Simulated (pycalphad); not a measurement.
An equivalent pycalphad script:

```python
from pycalphad import Database, equilibrium, calculate, variables as v
import numpy as np
db = Database('COST507.tdb')
comps = ['AL', 'N', 'VA']
phases = ['ALN', 'FCC_A1', 'GAS', 'LIQUID']
eq = equilibrium(db, comps, phases, {v.X('N'): 0.0253, v.T: np.arange(1850, 499, -75), v.P: 101325, v.N: 1}, output=['HM', 'SM'])
```

CALPHAD calculation (pycalphad, COST 507 light-alloy database (1999)), 1 atm. These are 1990s assessments: newer ones move some temperatures and phases. Amounts are mole fractions of atoms. Kinetics are ignored, which matters at the lower temperatures.

Results at three of the temperatures:

```
T = 1775.00 K, P = 101325 Pa, N = 1 mol of atoms
G = -112779 J/mol, H = 46460 J/mol, S = 89.71 J/(mol K)  (SER reference)
chemical potentials (J/mol): Al -107480, N -316938
phase             fraction      x(Al)       x(N)
LIQUID              0.9512     0.9990   0.000959
ALN                 0.0488     0.5000     0.5000
```

```
T = 1550.00 K, P = 101325 Pa, N = 1 mol of atoms
G = -93063 J/mol, H = 39388 J/mol, S = 85.45 J/(mol K)  (SER reference)
chemical potentials (J/mol): Al -87284, N -315683
phase             fraction      x(Al)       x(N)
LIQUID              0.9509     0.9992   0.000771
ALN                 0.0491     0.5000     0.5000
```

```
T = 1475.00 K, P = 101325 Pa, N = 1 mol of atoms
G = -86712 J/mol, H = 37031 J/mol, S = 83.89 J/(mol K)  (SER reference)
chemical potentials (J/mol): Al -80776, N -315394
phase             fraction      x(Al)       x(N)
LIQUID              0.9507     0.9993   0.000706
ALN                 0.0493     0.5000     0.5000
```

Changes of the phase set, refined by bisection:

```
T (K)  phases above  phases below
-----  ------------  ------------
933.3  ALN + LIQUID  ALN + FCC_A1
```

Database names, with the compositions (at.%) that they take in these runs: ALN: Al 50 N 50. FCC_A1 is fcc.
